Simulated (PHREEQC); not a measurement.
**City or well water: speciation**

A made-up water analysis in mg/kgw, 20 °C, pH 6.87, pe 11.5: Na 62.4; K 1.5; Ca 52.6; Mg 26.3; Cl 188; S(6) as SO4 82.2; Alkalinity as HCO3 38.4; Ba 2.75; Cu(2) 4.93.

Valence states are taken as typed.

All values are PHREEQC results (ion-association model, wateq4f.dat), not measurements.

This is a speciation only: nothing precipitates in the calculation.

### Question
What ionic strength does the model give?

### Answer
ionic strength 0.0103 mol/kgw.

### Question
In which forms is Ca present?

### Answer
Ca+2 94 %, CaSO4 5.6 % of the Ca.

Examples of supersaturated solids here: Barite, Malachite. Others may be too. The database's constant for dissolved Cu(OH)2 is higher than later reviews accept.
